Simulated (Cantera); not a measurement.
Cantera run:

```python
import numpy as np
import cantera as ct

gas_names = """
    H2S CH3
""".split()
cond_names = """
    C(gr) Ni3S2(I) Ni3S2(II) Ni3S2(L) NiS2(s) NiS2(L)
""".split()


def load(file, names, dense=False):
    # The tables refer to 1 bar. Condensed volumes are neglected.
    table = {s.name: s for s in ct.Species.list_from_file(file)}
    out = []
    for n in names:
        d = dict(table[n].input_data)
        d["thermo"] = dict(d["thermo"], **{"reference-pressure": 1e5})
        if dense:
            d["equation-of-state"] = {"model": "constant-volume", "density": "1e6 g/cm^3"}
        out.append(ct.Species.from_dict(d))
    return out


species = {s.name: s for s in load("nasa_gas.yaml", gas_names) + load("nasa_condensed.yaml", cond_names)}
# Each term lists the table entries of one substance; the one whose range holds T is used.
reactions = {
    '8 C + 3 Ni3S2 + 12 H2S(g) = 9 NiS2 + 8 CH3(g)':
        [(-8, ['C(gr)']), (-3, ['Ni3S2(I)', 'Ni3S2(II)', 'Ni3S2(L)']), (-12, ['H2S']), (9, ['NiS2(s)', 'NiS2(L)']), (8, ['CH3'])],
}


def pick(names, T):
    return next(species[n] for n in names if species[n].thermo.min_temp <= T <= species[n].thermo.max_temp)


results = []
for label, terms in reactions.items():
    print(label)
    print("     T/K   dH/kJ  dS/(J/K)   dG/kJ   log10 K")
    for T in [750, 775, 800, 825, 850]:
        used = [(nu, pick(names, T)) for nu, names in terms]
        dH = sum(nu * s.thermo.h(T) for nu, s in used) / 1e6
        dS = sum(nu * s.thermo.s(T) for nu, s in used) / 1e3
        dG = dH - T * dS / 1e3
        logK = -dG * 1e6 / (ct.gas_constant * T * np.log(10))
        results.append((label, T, dH, dS, dG, logK, [s.name for _, s in used]))
        print(f"{T:8g} {dH:8.1f} {dS:8.1f} {dG:8.1f} {logK:8.2f}")
```

It prints:

```
8 C + 3 Ni3S2 + 12 H2S(g) = 9 NiS2 + 8 CH3(g)
     T/K   dH/kJ  dS/(J/K)   dG/kJ   log10 K
     750    918.7   -648.9   1405.4   -97.88
     775    919.8   -647.5   1421.6   -95.81
     800    920.8   -646.3   1437.8   -93.87
     825    921.7   -645.1   1453.9   -92.05
     850    751.7   -850.2   1474.3   -90.60
```

Source: NASA polynomial tables (part measured, part estimated), evaluated in Cantera. Condensed species are held in their standard states even where they would react or evaporate.
